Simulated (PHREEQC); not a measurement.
Make-up at 25 °C: 0.0265 mol/kgw H3PO4, 0.075 mol/kgw Na2CO3 and 0.065 mol/kgw KCl. Closed to the air; pH follows from the charge balance.

Model: ion-association model, wateq4f.dat, run in PHREEQC.

- pH = 9.32
- ionic strength = 0.238 mol/kgw
- activity of water = 0.994
- total alkalinity = 124 meq/kg

```tsv
species	molality	activity	log γ
Na+	0.137	0.101	-0.134
Cl-	0.0650	0.0454	-0.156
K+	0.0642	0.0449	-0.156
HCO3-	0.0510	0.0375	-0.133
HPO4-2	0.0238	0.00666	-0.552
CO3-2	0.0126	0.00369	-0.533
NaCO3-	0.00938	0.00690	-0.133
NaHCO3	0.00201	0.00212	0.024
NaHPO4-	0.00178	0.00131	-0.133
KHPO4-	0.000792	0.000582	-0.133
PO4-3	0.000110	6.29e-6	-1.243
H2PO4-	6.96e-5	5.12e-5	-0.133
CO2	3.83e-5	4.05e-5	0.024
OH-	3.01e-5	2.08e-5	-0.159
```

Precipitation was switched off in this run. Complexes and solids missing from the database can't appear. H3PO4, which wateq4f.dat lacks, is added to it with the constant of phreeqc.dat.
